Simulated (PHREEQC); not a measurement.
Part of a PHREEQC output (ion-association model, phreeqc.dat) (species under 1e-09 mol/kgw left out):

```
Initial solution 1.

-----------------------------Solution composition------------------------------

	Elements           Molality       Moles

	C(4)              4.937e-02   4.937e-02
	Na                2.080e-01   2.080e-01

----------------------------Description of solution----------------------------

                                       pH  =  13.053      Charge balance
                                       pe  =   4.000
    Specific Conductance (µS/cm,  20°C)  = 24041
                        Density (g/cm³)  =   1.00853
                               Volume (L)  =   1.00106
                        Activity of water  =   0.994
                 Ionic strength (mol/kgw)  =   2.129e-01
                       Mass of water (kg)  =   1.000e+00
                 Total alkalinity (eq/kg)  =   2.080e-01
                       Total CO2 (mol/kg)  =   4.937e-02
                       Temperature (°C)  =  20.00
                  Electrical balance (eq)  =   4.990e-14
 Percent error, 100*(Cat-|An|)/(Cat+|An|)  =   0.00
                               Iterations  =  12
                                  Total H  = 1.111217e+02
                                  Total O  = 5.576361e+01

----------------------------Distribution of species----------------------------

                                               Log       Log       Log    mole V
   Species          Molality    Activity  Molality  Activity     Gamma  cm³/mol

   OH-             1.093e-01   7.691e-02    -0.961    -1.114    -0.153     -3.71
   H2O             5.551e+01   9.941e-01     1.744    -0.003     0.000     18.05
C(4)          4.937e-02
   CO3-2           2.710e-02   8.301e-03    -1.567    -2.081    -0.514     -4.03
   NaCO3-          2.224e-02   1.659e-02    -1.653    -1.780    -0.127     -0.18
   HCO3-           2.345e-05   1.744e-05    -4.630    -4.758    -0.128     25.18
   NaHCO3          1.333e-06   1.400e-06    -5.875    -5.854     0.021      1.80
Na            2.080e-01
   Na+             1.858e-01   1.387e-01    -0.731    -0.858    -0.127     -1.18
   NaCO3-          2.224e-02   1.659e-02    -1.653    -1.780    -0.127     -0.18
   NaHCO3          1.333e-06   1.400e-06    -5.875    -5.854     0.021      1.80

------------------------------Saturation indices-------------------------------

  Phase               SI** log IAP   log K(293 K,   1 atm)

  CO2(g)          -10.02    -11.43   -1.41  CO2
  H2(g)           -34.15    -37.23   -3.09  H2
  H2O(g)           -1.64     -0.00    1.63  H2O
  O2(g)           -16.70    -19.56   -2.85  O2

**For a gas, SI = log10(fugacity). Fugacity = pressure * phi / 1 atm.
  For ideal gases, phi = 1.
```

Task: What share of the C does its main species hold, and what mean charge does dissolved C carry?

Result: CO3-2 holds 55 % of the C; over all its species the charge per C is -1.55.

This is a speciation only: nothing precipitates in the calculation. Rows of some solids may be left out of the saturation table. The pe isn't typed and stays at its default of 4, so the indices of metals, sulfur and redox gases mean little.
